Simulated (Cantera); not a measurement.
Input (Python, Cantera):

```python
import numpy as np
import cantera as ct

gas = ct.Solution("gri30.yaml")
gas.TPX = 1175, 2000000, {'C2H4': 1, 'O2': 1.43, 'N2': 5.37}
reactor = ct.IdealGasConstPressureReactor(gas, energy="on", clone=False)
net = ct.ReactorNet([reactor])
net.rtol, net.atol = 1e-08, 1e-16
show = ['C2H4', 'O2', 'CH3', 'CH2O', 'NO', 'CO', 'CO2']
times = np.geomspace(2e-06, 0.5, 15)

steps = ct.SolutionArray(gas, extra=["t"])
rows = []
print(f"{'t/s':>10s}{'T/K':>9s}{'P/Pa':>11s}" + "".join(f"{s:>11s}" for s in show))
for t in times:
    while net.time < t:
        t_next = net.step()
        steps.append(gas.state, t=t_next)
    rows.append([np.interp(t, steps.t, y) for y in (steps.T, steps.P, *steps(*show).X.T)])
    print(f"{t:10.3e}{rows[-1][0]:9.1f}{rows[-1][1]:11.4g}" + "".join(f"{x:11.3e}" for x in rows[-1][2:]))
rate = np.gradient(steps.T, steps.t)
print("integrator steps:", len(steps.t))
if steps.T.max() > steps.T[0] + 200:
    print(f"time of steepest temperature rise: {steps.t[rate.argmax()]:.4e} s")
gas.TPX = 1175, 2000000, {'C2H4': 1, 'O2': 1.43, 'N2': 5.37}
gas.equilibrate("HP")
print(f"equilibrium (HP): T = {gas.T:.1f} K  " + "  ".join(f"{s} {gas[s].X[0]:.3e}" for s in show))
```

Output:

```
       t/s      T/K       P/Pa       C2H4         O2        CH3       CH2O         NO         CO        CO2
 2.000e-06   1175.0      2e+06  1.282e-01  1.833e-01  9.952e-13  1.393e-12  2.806e-24  3.283e-12  9.176e-19
 4.860e-06   1175.0      2e+06  1.282e-01  1.833e-01  2.365e-12  4.171e-12  8.212e-24  9.793e-12  7.044e-18
 1.181e-05   1175.0      2e+06  1.282e-01  1.833e-01  4.971e-12  1.333e-11  2.554e-23  3.085e-11  5.344e-17
 2.869e-05   1175.0      2e+06  1.282e-01  1.833e-01  8.685e-12  4.526e-11  8.474e-23  1.032e-10  4.269e-16
 6.971e-05   1175.0      2e+06  1.282e-01  1.833e-01  1.261e-11  1.521e-10  2.833e-22  3.449e-10  3.485e-15
 1.694e-04   1175.0      2e+06  1.282e-01  1.833e-01  2.059e-11  5.268e-10  1.000e-21  1.204e-09  2.874e-14
 4.116e-04   1175.0      2e+06  1.282e-01  1.833e-01  6.195e-11  2.559e-09  5.071e-21  5.962e-09  2.941e-13
 1.000e-03   1175.0      2e+06  1.282e-01  1.833e-01  1.042e-09  4.534e-08  9.417e-20  1.070e-07  9.282e-12
 2.430e-03   2552.2      2e+06  6.790e-14  8.659e-07  2.518e-09  2.158e-07  8.310e-05  1.963e-01  1.681e-02
 5.904e-03   2552.5      2e+06  6.483e-14  8.693e-07  2.422e-09  2.157e-07  4.411e-05  1.963e-01  1.682e-02
 1.435e-02   2552.5      2e+06  6.481e-14  8.693e-07  2.421e-09  2.157e-07  4.379e-05  1.963e-01  1.682e-02
 3.486e-02   2552.5      2e+06  6.481e-14  8.693e-07  2.421e-09  2.157e-07  4.379e-05  1.963e-01  1.682e-02
 8.469e-02   2552.5      2e+06  6.481e-14  8.693e-07  2.421e-09  2.157e-07  4.379e-05  1.963e-01  1.682e-02
 2.058e-01   2552.5      2e+06  6.481e-14  8.693e-07  2.421e-09  2.157e-07  4.379e-05  1.963e-01  1.682e-02
 5.000e-01   2552.5      2e+06  6.481e-14  8.693e-07  2.421e-09  2.157e-07  4.379e-05  1.963e-01  1.682e-02
integrator steps: 2000
time of steepest temperature rise: 1.5586e-03 s
equilibrium (HP): T = 2552.5 K  C2H4 7.138e-14  O2 8.693e-07  CH3 2.682e-09  CH2O 2.157e-07  NO 4.379e-05  CO 1.963e-01  CO2 1.682e-02
```

Detailed kinetics in Cantera: GRI-Mech 3.0 (53 species, 325 reactions). GRI-Mech 3.0 was tuned for natural gas; its chemistry of ethylene as a main component is partial and can be far from experiment. The pressure lies above the range GRI-Mech 3.0 was tuned for (to about 10 atm).
